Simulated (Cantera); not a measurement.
A Cantera script and its output.

```python
import numpy as np
import cantera as ct

gas = ct.Solution("gri30.yaml")
gas.TPX = 1473, 500000, {'CH4': 1, 'H2O': 0.93}
reactor = ct.IdealGasConstPressureReactor(gas, energy="off", clone=False)
net = ct.ReactorNet([reactor])
net.rtol, net.atol = 1e-08, 1e-18
show = ['CH4', 'H2O', 'CH2', 'H', 'H2O2', 'CH2CO', 'CO2']
times = np.geomspace(0.0006, 20, 10)

steps = ct.SolutionArray(gas, extra=["t"])
rows = []
print(f"{'t/s':>10s}{'T/K':>9s}{'P/Pa':>11s}" + "".join(f"{s:>11s}" for s in show))
for t in times:
    while net.time < t:
        t_next = net.step()
        steps.append(gas.state, t=t_next)
    rows.append([np.interp(t, steps.t, y) for y in (steps.T, steps.P, *steps(*show).X.T)])
    print(f"{t:10.3e}{rows[-1][0]:9.1f}{rows[-1][1]:11.4g}" + "".join(f"{x:11.3e}" for x in rows[-1][2:]))
rate = np.gradient(steps.T, steps.t)
print("integrator steps:", len(steps.t))
if steps.T.max() > steps.T[0] + 200:
    print(f"time of steepest temperature rise: {steps.t[rate.argmax()]:.4e} s")
gas.TPX = 1473, 500000, {'CH4': 1, 'H2O': 0.93}
gas.equilibrate("TP")
print(f"equilibrium (TP): T = {gas.T:.1f} K  " + "  ".join(f"{s} {gas[s].X[0]:.3e}" for s in show))
```

Result:

```
       t/s      T/K       P/Pa        CH4        H2O        CH2          H       H2O2      CH2CO        CO2
 6.000e-04   1473.0      5e+05  5.172e-01  4.818e-01  3.057e-10  2.186e-08  6.833e-14  1.619e-11  1.250e-11
 1.909e-03   1473.0      5e+05  5.149e-01  4.816e-01  5.114e-10  4.060e-08  1.134e-13  1.414e-09  9.400e-10
 6.071e-03   1473.0      5e+05  5.064e-01  4.801e-01  7.616e-10  1.215e-07  1.671e-13  1.193e-07  6.460e-08
 1.931e-02   1473.0      5e+05  4.778e-01  4.722e-01  7.832e-10  3.762e-07  1.519e-13  3.066e-06  1.695e-06
 6.142e-02   1473.0      5e+05  4.074e-01  4.498e-01  9.438e-10  9.472e-07  1.140e-13  1.267e-05  2.348e-05
 1.954e-01   1473.0      5e+05  2.935e-01  4.138e-01  1.166e-09  1.951e-06  1.012e-13  2.031e-05  2.943e-04
 6.214e-01   1473.0      5e+05  2.244e-01  3.789e-01  1.248e-09  3.050e-06  1.137e-13  2.114e-05  2.868e-03
 1.977e+00   1473.0      5e+05  2.266e-01  3.344e-01  8.947e-10  3.253e-06  8.034e-14  1.364e-05  1.087e-02
 6.288e+00   1473.0      5e+05  2.209e-01  2.652e-01  5.122e-10  3.529e-06  4.246e-14  6.093e-06  1.805e-02
 2.000e+01   1473.0      5e+05  1.922e-01  1.903e-01  2.737e-10  3.878e-06  1.810e-14  2.248e-06  1.860e-02
integrator steps: 1565
equilibrium (TP): T = 1473.0 K  CH4 1.922e-02  H2O 7.596e-04  CH2 1.370e-11  H 4.884e-06  H2O2 1.834e-19  CH2CO 9.648e-08  CO2 1.023e-04
```

Detailed kinetics in Cantera: GRI-Mech 3.0 (53 species, 325 reactions).
